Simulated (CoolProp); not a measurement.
Computed with CoolProp (reference Helmholtz-energy equation of state, Akasaka 2012).

**Question.** For CF3OCH3 (HFE-143m), give the phase and the cv (kJ/(kg K)), expansivity (1/kK) at 93.85 °C and 2.46 MPa.

**Answer.** 
- 93.85 °C and 2.46 MPa: gas; cv 1.08, expansivity 12.2
